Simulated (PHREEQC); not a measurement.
PHREEQC input (ion-association model, wateq4f.dat):

```
SOLUTION 1
  temp 25
  units mol/kgw
  pH 7 charge
  S(6) 0.0036
  Ni 0.0019
  Na 0.75
END
```

Output (species under 1e-10 mol/kgw left out):

```
Initial solution 1.

-----------------------------Solution composition------------------------------

	Elements           Molality       Moles

	Na                7.500e-01   7.500e-01
	Ni                1.900e-03   1.900e-03
	S(6)              3.600e-03   3.600e-03

----------------------------Description of solution----------------------------

                                       pH  =  13.659      Charge balance
                                       pe  =   4.000
                        Activity of water  =   0.975
                 Ionic strength (mol/kgw)  =   7.507e-01
                       Mass of water (kg)  =   1.000e+00
                 Total alkalinity (eq/kg)  =   7.466e-01
                       Temperature (°C)  =  25.00
                  Electrical balance (eq)  =  -1.036e-15
 Percent error, 100*(Cat-|An|)/(Cat+|An|)  =  -0.00
                               Iterations  =  17
                                  Total H  = 1.117590e+02
                                  Total O  = 5.626722e+01

----------------------------Distribution of species----------------------------

                                               Log       Log       Log    mole V
   Species          Molality    Activity  Molality  Activity     Gamma  cm³/mol

   OH-             7.409e-01   4.450e-01    -0.130    -0.352    -0.221     (0)
   H2O             5.551e+01   9.746e-01     1.744    -0.011     0.000     18.07
Na            7.500e-01
   Na+             7.485e-01   5.295e-01    -0.126    -0.276    -0.150     (0)
   NaSO4-          1.469e-03   9.838e-04    -2.833    -3.007    -0.174     (0)
Ni            1.900e-03
   Ni(OH)3-        1.897e-03   1.433e-03    -2.722    -2.844    -0.122     (0)
   Ni(OH)2         2.712e-06   3.223e-06    -5.567    -5.492     0.075     (0)
   NiOH+           1.325e-10   1.001e-10    -9.878   -10.000    -0.122     (0)
S(6)          3.600e-03
   SO4-2           2.131e-03   3.707e-04    -2.671    -3.431    -0.760     (0)
   NaSO4-          1.469e-03   9.838e-04    -2.833    -3.007    -0.174     (0)

------------------------------Saturation indices-------------------------------

  Phase               SI** log IAP   log K(298 K,   1 atm)

  Bunsenite         1.07     13.52   12.45  NiO
  H2(g)           -35.32    -38.47   -3.15  H2
  H2O(g)           -1.52     -0.01    1.51  H2O
  Mirabilite       -2.98     -4.10   -1.11  Na2SO4:10H2O
  Morenosite      -14.94    -17.30   -2.36  NiSO4:7H2O
  Ni(OH)2           2.71     13.51   10.80  Ni(OH)2
  Ni4(OH)6SO4      -8.69     23.31   32.00  Ni4(OH)6SO4
  O2(g)           -12.57    -15.47   -2.89  O2
  Retgersite      -15.25    -17.29   -2.04  NiSO4:6H2O
  Thenardite       -3.80     -3.98   -0.18  Na2SO4

**For a gas, SI = log10(fugacity). Fugacity = pressure * phi / 1 atm.
  For ideal gases, phi = 1.
```

Precipitation was switched off in this run. Saturation is exceeded, for instance for Ni(OH)2; the values hold only as long as no solid forms. Ionic strength above about 0.7 mol/kgw puts this run outside the model's range. Rows of some solids may be left out of the saturation table. The pe isn't typed and stays at its default of 4, so the indices of metals, sulfur and redox gases mean little.
